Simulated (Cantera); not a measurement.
## Counterflow diffusion flame

A counterflow diffusion flame at 1.20 bar, nozzles 20 mm apart: fuel side C2H6 : N2 = 1 : 1.2 (molar parts) at 575 K, oxidiser side O2 : N2 = 0.28 : 0.72 (molar parts) at 500 K, fuel mass flux 0.75 times the oxidiser's; mixture-averaged transport, no radiation.

Computed with Cantera and GRI-Mech 3.0 (53 species, 325 reactions). GRI-Mech 3.0 has no aromatics or soot, which form on the fuel side of real flames. The maximum strain rate includes the flame's own expansion and is several times the mean.

| oxidiser flux (kg/m²/s) | max strain (1/s) | mean strain (1/s) | T max (K) | peak x OH | peak x H | peak x NO | peak x CO | peak x C2H2 |
|---|---|---|---|---|---|---|---|---|
| 0.3 | 177 | 33.3 | 2328 | 0.0120 | 0.00490 | 0.000580 | 0.0883 | 0.0438 |
| 0.43 | 245 | 47.8 | 2299 | 0.0121 | 0.00525 | 0.000518 | 0.0872 | 0.0425 |
| 0.61 | 338 | 67.8 | 2271 | 0.0121 | 0.00560 | 0.000468 | 0.0860 | 0.0410 |
| 0.87 | 469 | 96.6 | 2244 | 0.0122 | 0.00597 | 0.000424 | 0.0848 | 0.0393 |
| 1.2 | 632 | 133 | 2223 | 0.0121 | 0.00631 | 0.000389 | 0.0838 | 0.0379 |
| 1.8 | 920 | 200 | 2200 | 0.0121 | 0.00675 | 0.000348 | 0.0829 | 0.0360 |
| 2.5 | 1250 | 278 | 2177 | 0.0119 | 0.00706 | 0.000309 | 0.0820 | 0.0342 |
| 3.6 | 1750 | 400 | 2151 | 0.0116 | 0.00735 | 0.000265 | 0.0812 | 0.0319 |
x: mole fraction; the columns are a selection and need not sum to one.
